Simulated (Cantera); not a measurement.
Cantera with NASA thermochemical tables; ideal gases at 1 bar, condensed phases pure. Values are per mole of reaction as written; species without (g) are pure solids or liquids, kept so even where they would boil at 1 bar.

8 Ti₂O₃ + 2 NO₂(g) → N₂(g) + 4 Ti₄O₇, with ΔH° = -1520.1 kJ and ΔS° = -113.9 J/K at 300 K.

**Question.** How far is the shortcut ΔG° ≈ ΔH°(300 K) − T·ΔS°(300 K) from the full temperature-dependent value at 798, 873, 948, 1023, 1098, 1173 K?

**Answer.** 
```
T (K)  shortcut (kJ)  full (kJ)  difference (kJ)  difference in log10 K
-----  -------------  ---------  ---------------  ---------------------
798          -1429.2    -1412.5            -16.7                   1.09
873          -1420.7    -1398.7            -22.0                   1.32
948          -1412.2    -1384.4            -27.8                   1.53
1023         -1403.6    -1369.7            -33.9                   1.73
1098         -1395.1    -1354.7            -40.4                   1.92
1173         -1386.5    -1339.3            -47.2                   2.10
```
The shortcut ignores the heat-capacity change of the reaction.
